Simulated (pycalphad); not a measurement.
Computed with pycalphad from the COST 507 light-alloy database (1999), at 1 atm. No gas phase is included, though pure Mg would boil below 1650 K. These are 1990s assessments: newer ones move some temperatures and phases. Diffusion is slow at the low end, where real alloys seldom reach equilibrium.

## Mg-1.087Si-9.347Cu (wt.%): equilibrium cooling sequence

| T (K) | phases above | phases below |
|---|---|---|
| 885.5 | LIQUID | HCP_A3 + LIQUID |
| 860.3 | HCP_A3 + LIQUID | HCP_A3 + LIQUID + MG2SI |
| 751.5 | HCP_A3 + LIQUID + MG2SI | CUMG2 + HCP_A3 + MG2SI |

Changes were sought between steps of 40 K, so a narrower field can be missed.

Database names, with the compositions (at.%) that they take in these runs: MG2SI: Mg 67 Si 33; CUMG2: Mg 67 Cu 33. HCP_A3 is hcp.
